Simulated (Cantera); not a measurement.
Cantera run, input and output.

```python
import numpy as np
import cantera as ct

gas = ct.Solution("gri30.yaml")
gas.TPX = 473, 101325, {'C2H4': 1, 'O2': 2.14, 'N2': 8.06}
flame = ct.FreeFlame(gas, width=0.04)
flame.set_refine_criteria(ratio=3, slope=0.08, curve=0.16)
flame.transport_model = "mixture-averaged"
flame.solve(loglevel=0, auto=True)
z, T = flame.grid, flame.T
thick = (T[-1] - T[0]) / np.gradient(T, z).max()
show = ['C2H4', 'O2', 'C2H2', 'NO', 'C2H', 'CH2O']
print(f"laminar burning velocity  {flame.velocity[0] * 100:.3f} cm/s")
print(f"burnt temperature         {T[-1]:.1f} K")
print(f"thermal thickness         {thick * 1e3:.4f} mm")
print(f"grid points               {len(z)}")
z0 = z[flame.heat_release_rate.argmax()]
print(f"{'z/mm':>9s}{'T/K':>9s}{'u/(m/s)':>9s}" + "".join(f"{s:>11s}" for s in show))
rows = []
for k in (-3, -2, -1.5, -1, -0.5, -0.25, 0, 0.25, 0.5, 1, 2, 4, 8):
    zz = z0 + k * thick
    rows.append([k * thick, np.interp(zz, z, T), np.interp(zz, z, flame.velocity),
                 *(np.interp(zz, z, flame.X[gas.species_index(s)]) for s in show)])
    print(f"{rows[-1][0] * 1e3:9.3f}{rows[-1][1]:9.1f}{rows[-1][2]:9.3f}" + "".join(f"{x:11.3e}" for x in rows[-1][3:]))
```

It prints:

```
laminar burning velocity  169.754 cm/s
burnt temperature         2346.7 K
thermal thickness         0.2267 mm
grid points               146
     z/mm      T/K  u/(m/s)       C2H4         O2       C2H2         NO        C2H       CH2O
   -0.680    473.0    1.699  8.923e-02  1.909e-01  1.167e-08  2.773e-11  1.964e-25  4.327e-08
   -0.453    473.3    1.702  8.911e-02  1.907e-01  1.220e-07  2.410e-10  1.139e-22  4.596e-07
   -0.340    474.9    1.711  8.890e-02  1.901e-01  1.066e-06  1.703e-09  1.536e-20  4.022e-06
   -0.227    490.4    1.777  8.810e-02  1.880e-01  1.408e-05  1.824e-08  1.175e-17  5.018e-05
   -0.113    755.8    2.800  7.701e-02  1.653e-01  5.269e-04  7.022e-07  3.490e-11  1.280e-03
   -0.057   1181.9    4.482  5.275e-02  1.253e-01  2.282e-03  3.018e-06  6.933e-08  2.381e-03
    0.000   1610.8    6.263  2.219e-02  7.819e-02  5.826e-03  8.450e-06  3.650e-06  1.306e-03
    0.057   1906.6    7.529  4.770e-03  4.286e-02  6.259e-03  1.943e-05  1.829e-05  4.289e-04
    0.113   2067.1    8.201  5.326e-04  2.210e-02  2.857e-03  3.571e-05  1.895e-05  1.594e-04
    0.227   2158.5    8.545  1.956e-06  6.837e-03  1.600e-04  6.637e-05  1.880e-06  1.149e-05
    0.453   2186.7    8.611  5.774e-11  2.650e-03  3.704e-07  8.983e-05  4.876e-09  2.621e-08
    0.907   2211.4    8.685  8.217e-15  1.955e-03  9.627e-11  9.952e-05  1.229e-12  1.314e-09
    1.814   2243.2    8.789  1.329e-18  1.468e-03  1.750e-14  1.072e-04  2.065e-16  1.353e-09
```

Cantera simulation using GRI-Mech 3.0 (53 species, 325 reactions); the numbers are that mechanism's predictions, not measurements. GRI-Mech 3.0 was tuned for natural gas; its chemistry of ethylene as a main component is partial and can be far from experiment. Burning velocities carry a grid error of a few per cent, more on coarse grids.
